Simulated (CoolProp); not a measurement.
A single-stage vapour-compression cycle with R1234ze(Z): evaporating at 323.15 K (dew point), condensing at 373.15 K (bubble point), superheat 2 K, subcooling 8 K, compressor efficiency 0.6, no pressure losses. Each further row changes one setting.

Computed with CoolProp (reference Helmholtz-energy equation of state, Akasaka 2019).

```json
[
 {"case": "as stated", "cooling COP": "?", "pressure ratio": "3.45", "discharge temperature (K)": "386.0", "refrigerating effect (kJ/kg)": "131", "volumetric capacity (kJ/m³)": "2460"},
 {"case": "evaporating temperature 328.15 K", "cooling COP": "3.59", "pressure ratio": "3.00", "discharge temperature (K)": "384.6", "refrigerating effect (kJ/kg)": "?", "volumetric capacity (kJ/m³)": "2900"},
 {"case": "condensing temperature 368.15 K", "cooling COP": "?", "pressure ratio": "?", "discharge temperature (K)": "380.4", "refrigerating effect (kJ/kg)": "139", "volumetric capacity (kJ/m³)": "2600"},
 {"case": "subcooling 13 K", "cooling COP": "?", "pressure ratio": "3.45", "discharge temperature (K)": "386.0", "refrigerating effect (kJ/kg)": "139", "volumetric capacity (kJ/m³)": "2600"},
 {"case": "superheat 12 K", "cooling COP": "3.16", "pressure ratio": "3.45", "discharge temperature (K)": "?", "refrigerating effect (kJ/kg)": "141", "volumetric capacity (kJ/m³)": "?"},
 {"case": "compressor efficiency 0.5", "cooling COP": "2.59", "pressure ratio": "3.45", "discharge temperature (K)": "392.9", "refrigerating effect (kJ/kg)": "131", "volumetric capacity (kJ/m³)": "2460"}
]
```

Q: Some entries are withheld; supply them.

A: 
- as stated, cooling COP: 3.10
- evaporating temperature 328.15 K, refrigerating effect (kJ/kg): 134
- condensing temperature 368.15 K, cooling COP: 3.58
- condensing temperature 368.15 K, pressure ratio: 3.10
- subcooling 13 K, cooling COP: 3.28
- superheat 12 K, discharge temperature (K): 396.0
- superheat 12 K, volumetric capacity (kJ/m³): 2530
